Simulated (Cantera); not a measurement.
Equilibrium for metals in furnace atmospheres: Pb + NH3 + CO

A closed system holds: 1 mol Pb, 5.1 mol NH3, 1.5 mol CO, at 0.000600 bar.

These are equilibrium values from Cantera (NASA tables, ideal gas, pure condensed phases), not measurements of a reactor. Candidate condensed phases: C, C6H6, C7H8, C8H18, H2O, Pb, PbO, PbO2, Pb3O4; 139 gas species. Equilibrium is a limit: real reactors are often held back by kinetics, nucleation or transport.

```
T (K)  log p H2  log p N2  log p CO  log p Pb  log p H  n Pb(l)
-----  --------  --------  --------  --------  -------  -------
973       -3.41     -3.89     -4.12     -5.06   -10.67    0.827
1023      -3.43     -3.90     -4.13     -4.57   -10.10    0.456
1073      -3.44     -3.92     -4.15     -4.33    -9.57        0
1123      -3.44     -3.92     -4.15     -4.33    -9.09        0
1173      -3.44     -3.92     -4.15     -4.33    -8.65        0
1223      -3.44     -3.92     -4.15     -4.33    -8.24        0
1273      -3.44     -3.92     -4.15     -4.33    -7.87        0
1323      -3.44     -3.92     -4.15     -4.33    -7.52        0
1373      -3.44     -3.92     -4.15     -4.33    -7.20        0
1423      -3.44     -3.92     -4.15     -4.33    -6.90        0
1473      -3.44     -3.92     -4.15     -4.33    -6.62        0
1523      -3.44     -3.92     -4.15     -4.33    -6.36        0
1573      -3.44     -3.92     -4.15     -4.33    -6.11        0
```
log p: log10 of the partial pressure in bar; n: condensed amount in mol.

From 973 K to 1023 K the condensed part is Pb(l). From 1073 K to 1573 K nothing is condensed. The main Pb-bearing gas is Pb throughout.
